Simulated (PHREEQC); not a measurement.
PHREEQC input (Pitzer model, pitzer.dat):

```
SOLUTION 1
  temp 15
  units mol/kgw
  pH 7 charge
  Br 2.3
  Na 2.99
  C(4) 0.69
END
```

Output:

```
Initial solution 1.

-----------------------------Solution composition------------------------------

	Elements           Molality       Moles

	Br                2.300e+00   2.300e+00
	C(4)              6.900e-01   6.900e-01
	Na                2.990e+00   2.990e+00

----------------------------Description of solution----------------------------

                                       pH  =   7.505      Charge balance
                                       pe  =   4.000
    Specific Conductance (µS/cm,  15°C)  = 128570
                        Density (g/cm³)  =   1.19810
                               Volume (L)  =   1.08039
                        Activity of water  =   0.897
                 Ionic strength (mol/kgw)  =   3.001e+00
                       Mass of water (kg)  =   1.000e+00
                 Total alkalinity (eq/kg)  =   6.900e-01
                       Total CO2 (mol/kg)  =   6.900e-01
                       Temperature (°C)  =  15.00
                  Electrical balance (eq)  =   1.040e-12
 Percent error, 100*(Cat-|An|)/(Cat+|An|)  =   0.00
                               Iterations  =  16
                         Gamma iterations  =   5
                      Osmotic coefficient  =   1.01152
                         Density of water  =   0.99910
                                  Total H  = 1.116796e+02
                                  Total O  = 5.756481e+01

----------------------------Distribution of species----------------------------

                                                    MacInnes  MacInnes
                                MacInnes       Log       Log       Log    mole V
   Species          Molality    Activity  Molality  Activity     Gamma  cm³/mol

   OH-             3.370e-07   1.302e-07    -6.472    -6.885    -0.413      0.11
   H+              1.793e-08   3.124e-08    -7.746    -7.505     0.241      0.00
   H2O             5.551e+01   8.968e-01     1.744    -0.047     0.000     18.03
Br            2.300e+00
   Br-             2.300e+00   1.406e+00     0.362     0.148    -0.214     25.21
C(4)          6.900e-01
   HCO3-           6.672e-01   2.125e-01    -0.176    -0.673    -0.497     31.07
   CO2             1.140e-02   1.896e-02    -1.943    -1.722     0.221     33.93
   CO3-2           1.140e-02   2.477e-04    -1.943    -3.606    -1.663      3.54
Na            2.990e+00
   Na+             2.990e+00   2.596e+00     0.476     0.414    -0.061      0.11

------------------------------Saturation indices-------------------------------

  Phase               SI** log IAP   log K(288 K,   1 atm)

  CO2(g)           -0.38     -1.72   -1.34  CO2
  H2O(g)           -1.82     -0.05    1.77  H2O
  Nahcolite         0.04    -10.70  -10.74  NaHCO3
  Natron           -2.43     -3.25   -0.82  Na2CO3:10H2O
  Trona            -2.19    -13.57  -11.38  Na3H(CO3)2:2H2O

**For a gas, SI = log10(fugacity). Fugacity = pressure * phi / 1 atm.
  For ideal gases, phi = 1.
```

This is a speciation only: nothing precipitates in the calculation. In brines, pH and single-ion activities rest on the MacInnes convention. Rows of some solids may be left out of the saturation table. The pe isn't typed and stays at its default of 4, so the indices of metals, sulfur and redox gases mean little. Solids whose constants lack an enthalpy keep their 25 °C log K in the table.
